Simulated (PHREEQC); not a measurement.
Part of a PHREEQC output (ion-association model, wateq4f.dat) (species under 1e-09 mol/kgw left out):

```
Initial solution 1.

-----------------------------Solution composition------------------------------

	Elements           Molality       Moles

	Br                5.200e-04   5.200e-04
	C(4)              2.700e-04   2.700e-04
	K                 5.200e-04   5.200e-04
	Na                8.003e-01   8.003e-01
	S(6)              4.000e-01   4.000e-01

----------------------------Description of solution----------------------------

                                       pH  =   7.645      Charge balance
                                       pe  =   4.000
                        Activity of water  =   0.982
                 Ionic strength (mol/kgw)  =   9.106e-01
                       Mass of water (kg)  =   1.000e+00
                 Total alkalinity (eq/kg)  =   2.700e-04
                       Total CO2 (mol/kg)  =   2.700e-04
                       Temperature (°C)  =  25.00
                  Electrical balance (eq)  =   2.774e-12
 Percent error, 100*(Cat-|An|)/(Cat+|An|)  =   0.00
                               Iterations  =   6
                                  Total H  = 1.110127e+02
                                  Total O  = 5.710702e+01

----------------------------Distribution of species----------------------------

                                               Log       Log       Log    mole V
   Species          Molality    Activity  Molality  Activity     Gamma  cm³/mol

   OH-             7.410e-07   4.343e-07    -6.130    -6.362    -0.232     (0)
   H+              3.035e-08   2.264e-08    -7.518    -7.645    -0.127      0.00
   H2O             5.551e+01   9.820e-01     1.744    -0.008     0.000     18.07
Br            5.200e-04
   Br-             5.200e-04   4.039e-04    -3.284    -3.394    -0.110     (0)
C(4)          2.700e-04
   HCO3-           2.263e-04   1.492e-04    -3.645    -3.826    -0.181     (0)
   NaHCO3          3.174e-05   3.915e-05    -4.498    -4.407     0.091     (0)
   CO2             6.272e-06   7.736e-06    -5.203    -5.112     0.091     (0)
   NaCO3-          4.071e-06   2.685e-06    -5.390    -5.571    -0.181     (0)
   CO3-2           1.634e-06   3.092e-07    -5.787    -6.510    -0.723     (0)
K             5.200e-04
   K+              4.116e-04   2.489e-04    -3.386    -3.604    -0.218     (0)
   KSO4-           1.084e-04   7.152e-05    -3.965    -4.146    -0.181     (0)
Na            8.003e-01
   Na+             6.553e-01   4.664e-01    -0.184    -0.331    -0.148     (0)
   NaSO4-          1.450e-01   9.561e-02    -0.839    -1.020    -0.181     (0)
   NaHCO3          3.174e-05   3.915e-05    -4.498    -4.407     0.091     (0)
   NaCO3-          4.071e-06   2.685e-06    -5.390    -5.571    -0.181     (0)
S(6)          4.000e-01
   SO4-2           2.549e-01   4.090e-02    -0.594    -1.388    -0.795     (0)
   NaSO4-          1.450e-01   9.561e-02    -0.839    -1.020    -0.181     (0)
   KSO4-           1.084e-04   7.152e-05    -3.965    -4.146    -0.181     (0)
   HSO4-           1.433e-07   9.002e-08    -6.844    -7.046    -0.202     (0)

------------------------------Saturation indices-------------------------------

  Phase               SI** log IAP   log K(298 K,   1 atm)

  CO2(g)           -3.64     -5.11   -1.47  CO2
  H2(g)           -23.29    -26.44   -3.15  H2
  H2O(g)           -1.52     -0.01    1.51  H2O
  Mirabilite       -1.02     -2.13   -1.11  Na2SO4:10H2O
  Nahcolite        -3.61     -4.16   -0.55  NaHCO3
  Natron           -5.94     -7.25   -1.31  Na2CO3:10H2O
  O2(g)           -36.62    -39.52   -2.89  O2
  Thenardite       -1.87     -2.05   -0.18  Na2SO4
  Thermonatrite    -7.31     -7.18    0.12  Na2CO3:H2O
  Trona           -10.55    -11.35   -0.80  NaHCO3:Na2CO3:2H2O

**For a gas, SI = log10(fugacity). Fugacity = pressure * phi / 1 atm.
  For ideal gases, phi = 1.
```

Q: What share of the C does its main species hold, and what mean charge does dissolved C carry?

A: HCO3- holds 84 % of the C; over all its species the charge per C is -0.87.

No solid was allowed to form. Ionic strength above about 0.7 mol/kgw puts this run outside the model's range. Rows of some solids may be left out of the saturation table. The pe isn't typed and stays at its default of 4, so the indices of metals, sulfur and redox gases mean little.
